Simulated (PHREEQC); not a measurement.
Hard or scaling water

Dissolve 0.0011 mol MgCl2, 0.14 mol Na2CO3 and 0.032 mol NaCl per kg of water at 77 °C. Closed to the air; pH follows from the charge balance.

All values are PHREEQC results (Pitzer model, pitzer.dat), not measurements.

### Question
Give the saturation index SI = log(IAP/K) of Halite (NaCl), Magnesite (MgCO3), before anything precipitates. Which could form?

### Answer
Halite -3.98; Magnesite +1.59. Supersaturated: Magnesite. (pH 10.57.)

Constants without temperature data keep their 25 °C values here.
